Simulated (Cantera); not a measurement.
Standard-state values (1 bar) from the NASA 1993 polynomials, evaluated with Cantera. Values are per mole of reaction as written; species without (g) are pure solids or liquids, kept so even where they would boil at 1 bar. NbO: taken at fixed stoichiometry.

H2O(g) + NbO ⇌ NbO2(g) + 2 H(g), with ΔH° = 897.5 kJ and ΔS° = 267.6 J/K at 300 K.

**Question.** How far is the shortcut ΔG° ≈ ΔH°(300 K) − T·ΔS°(300 K) from the full temperature-dependent value at 2498, 2548, 2598, 2648, 2698, 2748, 2798 K?

**Answer.** 
```tsv
T (K)	shortcut (kJ)	full (kJ)	difference (kJ)	difference in log10 K	condensed phases
2498	229.2	220.3	8.8	-0.18	NbO(l)
2548	215.8	208.6	7.1	-0.15	NbO(l)
2598	202.4	196.9	5.5	-0.11	NbO(l)
2648	189.0	185.3	3.8	-0.07	NbO(l)
2698	175.6	173.6	2.0	-0.04	NbO(l)
2748	162.3	162.0	0.3	-0.01	NbO(l)
2798	148.9	150.4	-1.5	0.03	NbO(l)
```
The shortcut ignores heat capacities and the phase changes listed.
